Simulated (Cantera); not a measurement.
Cantera with NASA thermochemical tables; ideal gases at 1 bar, condensed phases pure. Values are per mole of reaction as written; species without (g) are pure solids or liquids, kept so even where they would boil at 1 bar.

Q: Between 300 and 948 K, where is each reaction favourable under standard conditions?
- 3 Li2O + N2(g) ⇌ 2 Li3N + 3 O(g)

A: 
- 3 Li2O + N2(g) ⇌ 2 Li3N + 3 O(g): ΔG° is 2124 kJ at 300 K and 1917 kJ at 948 K; it stays positive (K < 1). ΔH° is 2233 kJ and ΔS° 334 J/K at 948 K.
